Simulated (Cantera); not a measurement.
A Cantera script and what it prints.

```python
import numpy as np
import cantera as ct

gas_names = """
    O3
""".split()
cond_names = """
    Ti3O5(a) Ti3O5(b) Ti3O5(L) Ti(a) Ti(b) Ti(L)
""".split()


# ... load() reads the species with a 1 bar reference pressure and builds the phases ...
species = {s.name: s for s in load("nasa_gas.yaml", gas_names) + load("nasa_condensed.yaml", cond_names)}
# Each term lists the table entries of one substance; the one whose range holds T is used.
reactions = {
    '3 Ti3O5 = 5 O3(g) + 9 Ti':
        [(-3, ['Ti3O5(a)', 'Ti3O5(b)', 'Ti3O5(L)']), (5, ['O3']), (9, ['Ti(a)', 'Ti(b)', 'Ti(L)'])],
}


def pick(names, T):
    return next(species[n] for n in names if species[n].thermo.min_temp <= T <= species[n].thermo.max_temp)


results = []
for label, terms in reactions.items():
    print(label)
    print("     T/K   dH/kJ  dS/(J/K)   dG/kJ   log10 K")
    for T in [300, 2498, 2548, 2598, 2648, 2698, 2748, 2798, 2848]:
        used = [(nu, pick(names, T)) for nu, names in terms]
        dH = sum(nu * s.thermo.h(T) for nu, s in used) / 1e6
        dS = sum(nu * s.thermo.s(T) for nu, s in used) / 1e3
        dG = dH - T * dS / 1e3
        logK = -dG * 1e6 / (ct.gas_constant * T * np.log(10))
        results.append((label, T, dH, dS, dG, logK, [s.name for _, s in used]))
        print(f"{T:8g} {dH:8.1f} {dS:8.1f} {dG:8.1f} {logK:8.2f}")
```

Output:

```
3 Ti3O5 = 5 O3(g) + 9 Ti
     T/K   dH/kJ  dS/(J/K)   dG/kJ   log10 K
     300   8086.5   1083.2   7761.6 -1351.38
    2498   7563.1    700.9   5812.2  -121.53
    2548   7564.2    701.3   5777.2  -118.43
    2598   7565.5    701.9   5742.1  -115.45
    2648   7567.2    702.5   5707.0  -112.57
    2698   7569.1    703.2   5671.8  -109.81
    2748   7571.2    704.0   5636.7  -107.14
    2798   7573.6    704.8   5601.5  -104.57
    2848   7576.2    705.7   5566.2  -102.09
```

Cantera with NASA thermochemical tables; ideal gases at 1 bar, condensed phases pure. Condensed species are held in their standard states even where they would react or evaporate.
